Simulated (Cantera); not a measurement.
Input: 1 mol Ti(OiPr)4, 8.7 mol H2O, 1.9 mol N2, at 1000 Pa.

These are equilibrium values from Cantera (NASA tables, ideal gas, pure condensed phases), not measurements of a reactor. Candidate condensed phases: C, C6H6, C7H8, C8H18, H2O, Ti, TiC, TiN, TiO, TiO2, Ti2O3, Ti3O5, Ti4O7; 139 gas species. The feed counts by its element totals alone. Mutual solubility and eutectic melting of coexisting phases are not modelled. TiN, TiO: taken at fixed stoichiometry. Condensed phases not in the tables: solid solutions among these carbides, nitrides and lower oxides. Equilibrium is a limit: real reactors are often held back by kinetics, nucleation or transport. All values below are at 2023 K.

Base state: H2 0.611, CO 0.327, N2 0.0476, H 0.0148, H2O 0.000149, TiO 0.000103, CO2 1.71e-5, Ti 1.00e-5 (mole fractions); condensed: TiN(s) + TiO(l).

**Question.** What changes in the equilibrium state with this change: pressure from 1000 Pa to 70.0 Pa?

**Answer.** 
```tsv
species	before	after
H2	0.611	0.577
CO	0.327	0.319
H	0.0148	0.0545
N2	0.0476	0.0468
TiO	0.000103	0.00147
Ti	1.00e-5	0.000544
H2O	0.000149	3.69e-5
CO2	1.71e-5	4.38e-6
TiN(s), mol	0.306	0.281
TiO(l), mol	0.690	0.643
```
